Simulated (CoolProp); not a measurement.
A single-stage vapour-compression cycle with the fluid: evaporating at 212.15 K (dew point), condensing at 277.15 K (bubble point), superheat 5 K, subcooling 8 K, compressor efficiency 0.75, no pressure losses. The same conditions are run with several fluids, on thermodynamics alone (safety and materials aside).

Computed with CoolProp (reference Helmholtz-energy equation of state of each fluid (R22: Kamei 1995; propylene: Lemmon 2013; C2F6 (R116): Lemmon 2006; R152A: Outcalt 1996; ammonia: Gao 2020; CHF3 (R23): Penoncello 2003)).

```tsv
fluid	cooling COP	pressure ratio	discharge temperature (K)	refrigerating effect (kJ/kg)	volumetric capacity (kJ/m³)
R22	1.96	16.0	370.2	186	320
propylene	1.97	12.4	339.3	330	415
C2F6 (R116)	1.41	8.77	289.9	49.3	951
R152A	2.00	21.6	358.5	273	142
ammonia	1.81	24.3	517.7	1200	234
CHF3 (R23)	1.69	9.31	352.6	143	1790
```
